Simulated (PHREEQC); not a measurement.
## Acid mine or pickling water (model solution)

Model water analysis in mg/kgw, 25 °C, pH 4.08, pe 12.8: Na 101; K 6.12; Ca 168; Mg 9.65; Cl 162; S(6) as SO4 442; Zn 8.21; Ba 0.497; Cu(2) 1.79; O(0) (dissolved oxygen) 0.0514; Fe(3) 0.24.

Valence states are taken as typed.

Equilibrium calculation in PHREEQC: ion-association model, phreeqc.dat.

```json
{
  "ionic_strength": "0.0196 mol/kgw",
  "specific_conductance": "1420 µS/cm",
  "total_alkalinity": "-0.115 meq/kg",
  "charge_balance_error": "1.6 %"
}
```

| species | molality | activity | log γ |
|---|---|---|---|
| Cl- | 0.00457 | 0.00397 | -0.061 |
| Na+ | 0.00435 | 0.00380 | -0.059 |
| SO4-2 | 0.00364 | 0.00213 | -0.233 |
| Ca+2 | 0.00343 | 0.00202 | -0.229 |
| CaSO4 | 0.000763 | 0.000766 | 0.002 |
| Mg+2 | 0.000306 | 0.000183 | -0.224 |
| K+ | 0.000154 | 0.000134 | -0.061 |
| Zn+2 | 9.61e-5 | 5.63e-5 | -0.232 |
| H+ | 9.34e-5 | 8.32e-5 | -0.051 |
| MgSO4 | 9.08e-5 | 9.12e-5 | 0.002 |
| NaSO4- | 4.62e-5 | 4.05e-5 | -0.057 |
| ZnSO4 | 2.80e-5 | 2.81e-5 | 0.002 |
| Cu+2 | 2.22e-5 | 1.33e-5 | -0.224 |
| HSO4- | 1.97e-5 | 1.72e-5 | -0.060 |
| CuSO4 | 5.75e-6 | 5.78e-6 | 0.002 |
| Fe(OH)2+ | 2.93e-6 | 2.57e-6 | -0.057 |

Precipitation was switched off in this run. Examples of supersaturated solids here: Barite, Jarosite-K. Others may be too.
